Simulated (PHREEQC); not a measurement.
PHREEQC input (Pitzer model, pitzer.dat):

```
SOLUTION 1
  temp 35
  units mol/kgw
  pH 7 charge
  S(6) 0.72
  Na 0.54
  K 0.9
END
```

Output:

```
Initial solution 1.

-----------------------------Solution composition------------------------------

	Elements           Molality       Moles

	K                 9.000e-01   9.000e-01
	Na                5.400e-01   5.400e-01
	S(6)              7.200e-01   7.200e-01

----------------------------Description of solution----------------------------

                                       pH  =   7.322      Charge balance
                                       pe  =   4.000
    Specific Conductance (µS/cm,  35°C)  = 96686
                        Density (g/cm³)  =   1.08234
                               Volume (L)  =   1.03181
                        Activity of water  =   0.975
                 Ionic strength (mol/kgw)  =   2.160e+00
                       Mass of water (kg)  =   1.000e+00
                 Total alkalinity (eq/kg)  =   1.856e-15
                       Temperature (°C)  =  35.00
                  Electrical balance (eq)  =  -7.572e-11
 Percent error, 100*(Cat-|An|)/(Cat+|An|)  =  -0.00
                               Iterations  =  11
                         Gamma iterations  =   4
                      Osmotic coefficient  =   0.65987
                         Density of water  =   0.99403
                                  Total H  = 1.110124e+02
                                  Total O  = 5.838622e+01

----------------------------Distribution of species----------------------------

                                                    MacInnes  MacInnes
                                MacInnes       Log       Log       Log    mole V
   Species          Molality    Activity  Molality  Activity     Gamma  cm³/mol

   OH-             6.804e-07   4.282e-07    -6.167    -6.368    -0.201     -0.00
   H+              1.139e-07   4.760e-08    -6.943    -7.322    -0.379      0.00
   H2O             5.551e+01   9.746e-01     1.744    -0.011     0.000     18.12
K             9.000e-01
   K+              9.000e-01   3.838e-01    -0.046    -0.416    -0.370     10.62
Na            5.400e-01
   Na+             5.400e-01   2.385e-01    -0.268    -0.622    -0.355      0.51
S(6)          7.200e-01
   SO4-2           7.200e-01   4.364e-02    -0.143    -1.360    -1.217     22.19
   HSO4-           5.665e-07   2.625e-07    -6.247    -6.581    -0.334     42.06

------------------------------Saturation indices-------------------------------

  Phase               SI** log IAP   log K(308 K,   1 atm)

  Arcanite         -0.43     -2.19   -1.76  K2SO4
  Glaserite        -0.93     -4.59   -3.66  NaK3(SO4)2
  H2O(g)           -1.27     -0.01    1.26  H2O
  Mirabilite       -1.87     -2.72   -0.84  Na2SO4:10H2O
  Misenite        -45.98    -56.78  -10.81  K8H6(SO4)7
  Thenardite       -2.26     -2.61   -0.35  Na2SO4

**For a gas, SI = log10(fugacity). Fugacity = pressure * phi / 1 atm.
  For ideal gases, phi = 1.
```

Precipitation was switched off in this run. Species that the database lacks are ignored. Rows of some solids may be left out of the saturation table. The pe isn't typed and stays at its default of 4, so the indices of metals, sulfur and redox gases mean little. Solids whose constants lack an enthalpy keep their 25 °C log K in the table.
